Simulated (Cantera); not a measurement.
An adiabatic, constant-pressure homogeneous reactor starts with C₂H₄ : O₂ : N₂ = 1 : 3.45 : 30.3 (molar parts), equivalence ratio 0.87, at 1575 K and 101000 Pa.

Model: GRI-Mech 3.0 (53 species, 325 reactions), integrated in Cantera. GRI-Mech 3.0 was tuned for natural gas; its chemistry of ethylene as a main component is partial and can be far from experiment.

### Question
Predict: time of steepest temperature rise; temperature at 10.0 s; equilibrium temperature; x(O₂) at 10.0 s; x(H) at 10.0 s; x(NO) at 10.0 s; x(CO₂) at 10.0 s.

### Answer
| Item | Result |
|---|---|
| time of steepest temperature rise | 44.2 µs |
| temperature at 10.0 s | 2438 K |
| equilibrium temperature | 2438 K |
| x(O₂) at 10.0 s | 0.0145 (gas-phase equilibrium 0.0145) |
| x(H) at 10.0 s | 0.000830 (gas-phase equilibrium 0.000830) |
| x(NO) at 10.0 s | 0.00568 (gas-phase equilibrium 0.00568) |
| x(CO₂) at 10.0 s | 0.0469 (gas-phase equilibrium 0.0469) |
